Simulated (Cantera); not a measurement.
A perfectly stirred reactor is fed with 1.96 % C3H8, 8.18 % O2, 89.9 % N2, equivalence ratio 1.2, at 9.87 atm; it is adiabatic with a 775 K inlet, and is followed from long to short residence time, starting on the burning branch (τ in s: 0.24, 0.095, 0.038, 0.015, 0.0059, 0.0023, 0.00093, 0.00037, 0.00015, 5.8e-05, 2.3e-05, 9.1e-06, 3.6e-06).

Cantera simulation using GRI-Mech 3.0 (53 species, 325 reactions); the numbers are that mechanism's predictions, not measurements. GRI-Mech 3.0 was tuned for natural gas; its chemistry of propane as a main component is partial and can be far from experiment.

x: mole fraction; the columns are a selection and need not sum to one.

```json
[
 {"τ (s)": "0.24", "T (K)": "1639", "x C3H8": "1.28e-6", "x O2": "0.000395", "x HO2": "1.93e-7", "x H2": "0.00820", "x CH2O": "3.32e-6", "x H2O2": "4.57e-9", "x HCN": "1.66e-6"},
 {"τ (s)": "0.095", "T (K)": "1635", "x C3H8": "2.93e-6", "x O2": "0.000656", "x HO2": "4.37e-7", "x H2": "0.00799", "x CH2O": "5.32e-6", "x H2O2": "1.02e-8", "x HCN": "1.97e-6"},
 {"τ (s)": "0.038", "T (K)": "1629", "x C3H8": "6.43e-6", "x O2": "0.00107", "x HO2": "9.55e-7", "x H2": "0.00781", "x CH2O": "8.49e-6", "x H2O2": "2.18e-8", "x HCN": "2.26e-6"},
 {"τ (s)": "0.015", "T (K)": "1619", "x C3H8": "1.38e-5", "x O2": "0.00175", "x HO2": "2.07e-6", "x H2": "0.00762", "x CH2O": "1.40e-5", "x H2O2": "4.59e-8", "x HCN": "2.43e-6"},
 {"τ (s)": "0.0059", "T (K)": "1602", "x C3H8": "___", "x O2": "___", "x HO2": "___", "x H2": "0.00742", "x CH2O": "___", "x H2O2": "___", "x HCN": "2.24e-6"},
 {"τ (s)": "0.0023", "T (K)": "1568", "x C3H8": "6.83e-5", "x O2": "0.00544", "x HO2": "1.03e-5", "x H2": "0.00727", "x CH2O": "4.78e-5", "x H2O2": "2.14e-7", "x HCN": "1.39e-6"},
 {"τ (s)": "0.00093", "T (K)": "___", "x C3H8": "___", "x O2": "___", "x HO2": "___", "x H2": "___", "x CH2O": "___", "x H2O2": "___", "x HCN": "___"},
 {"τ (s)": "0.00037", "T (K)": "775", "x C3H8": "0.0196", "x O2": "0.0818", "x HO2": "1.11e-11", "x H2": "<1e-12", "x CH2O": "<1e-12", "x H2O2": "<1e-12", "x HCN": "<1e-12"},
 {"τ (s)": "0.00015", "T (K)": "775", "x C3H8": "0.0196", "x O2": "0.0818", "x HO2": "4.62e-12", "x H2": "<1e-12", "x CH2O": "<1e-12", "x H2O2": "<1e-12", "x HCN": "<1e-12"},
 {"τ (s)": "5.8e-5", "T (K)": "775", "x C3H8": "0.0196", "x O2": "0.0818", "x HO2": "1.81e-12", "x H2": "<1e-12", "x CH2O": "<1e-12", "x H2O2": "<1e-12", "x HCN": "<1e-12"},
 {"τ (s)": "2.3e-5", "T (K)": "775", "x C3H8": "0.0196", "x O2": "0.0818", "x HO2": "<1e-12", "x H2": "<1e-12", "x CH2O": "<1e-12", "x H2O2": "<1e-12", "x HCN": "<1e-12"},
 {"τ (s)": "9.1e-6", "T (K)": "775", "x C3H8": "0.0196", "x O2": "0.0818", "x HO2": "<1e-12", "x H2": "<1e-12", "x CH2O": "<1e-12", "x H2O2": "<1e-12", "x HCN": "<1e-12"},
 {"τ (s)": "3.6e-6", "T (K)": "775", "x C3H8": "0.0196", "x O2": "0.0818", "x HO2": "<1e-12", "x H2": "<1e-12", "x CH2O": "<1e-12", "x H2O2": "<1e-12", "x HCN": "<1e-12"}
]
```

**Question.** Complete the blanks.

**Answer.** 
- 0.0059, x C3H8: 2.96e-5
- 0.0059, x O2: 0.00296
- 0.0059, x HO2: 4.48e-6
- 0.0059, x CH2O: 2.42e-5
- 0.0059, x H2O2: 9.54e-8
- 0.00093, T (K): 1385
- 0.00093, x C3H8: 0.000501
- 0.00093, x O2: 0.0195
- 0.00093, x HO2: 5.06e-5
- 0.00093, x H2: 0.00868
- 0.00093, x CH2O: 0.000308
- 0.00093, x H2O2: 3.74e-6
- 0.00093, x HCN: 2.62e-8
